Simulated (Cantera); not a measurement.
Standard-state values (1 bar) from the NASA 1993 polynomials, evaluated with Cantera. Values are per mole of reaction as written; species without (g) are pure solids or liquids, kept so even where they would boil at 1 bar.

2 NH₄Cl + Sr ⇌ N₂(g) + 8 H(g) + SrCl₂

```csv
T (K),ΔH° (kJ),ΔS° (J/K),ΔG° (kJ),log10 K
300,1544.4,979.6,1250.5,-217.72
523,1548.4,992.2,1029.5,-102.82
548,1549.9,995.0,1004.6,-95.76
573,1551.3,997.5,979.7,-89.31
598,1552.5,999.6,954.8,-83.40
623,[?],[?],[?],[?]
648,1554.7,1003.0,904.7,-72.92
673,[?],[?],[?],[?]
698,1556.3,1005.5,854.5,-63.94
```

Q: Complete the blanks.

A: 
- 623, ΔH° (kJ): 1553.7
- 623, ΔS° (J/K): 1001.5
- 623, ΔG° (kJ): 929.7
- 623, log10 K: -77.95
- 673, ΔH° (kJ): 1555.5
- 673, ΔS° (J/K): 1004.4
- 673, ΔG° (kJ): 879.6
- 673, log10 K: -68.27
